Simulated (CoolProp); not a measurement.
Saturated liquid density (kg/m³) of CF3OCH3 (HFE-143m): the reference equation beside estimates from Tc = 104.8 °C, pc = 3.645 MPa, ω = 0.289. Rackett uses Z = 0.29056 − 0.08775 ω.

Model: reference Helmholtz-energy equation of state, Akasaka 2012, in CoolProp.

```csv
T (°C),reference,Rackett,van der Waals,Redlich-Kwong,Soave-Redlich-Kwong,Peng-Robinson
22.05,1102,1034,611.4,869.1,916.6,1040
24.95,1092,1025,606.1,859.5,907.1,1029
27.75,1083,1016,600.8,850.0,897.6,1019
30.55,1073,1007,595.5,840.4,887.9,1008
33.45,1063,997.7,589.8,830.2,877.6,996.1
36.25,1053,988.4,584.2,820.2,867.4,984.6
39.05,1043,978.9,578.5,809.9,856.9,972.7
41.85,1032,969.2,572.7,799.4,846.1,960.5
44.75,1021,958.9,566.5,788.3,834.6,947.4
47.55,1010,948.7,560.4,777.2,823.2,934.4
50.35,999.0,938.4,554.1,765.9,811.5,920.9
53.25,987.0,927.3,547.5,753.9,798.9,906.5
56.05,975.0,916.3,540.8,742.0,786.3,892.1
58.85,962.7,905.1,534.0,729.7,773.4,877.2
61.65,949.9,893.4,526.9,717.1,759.9,861.7
```

Absolute difference from the reference over all 15 rows, mean and median: Rackett 6.1 and 6.1 %, van der Waals 44.5 and 44.5 %, Redlich-Kwong 22.7 and 22.5 %, Soave-Redlich-Kwong 18.2 and 18.0 %, Peng-Robinson 7.1 and 6.9 %.
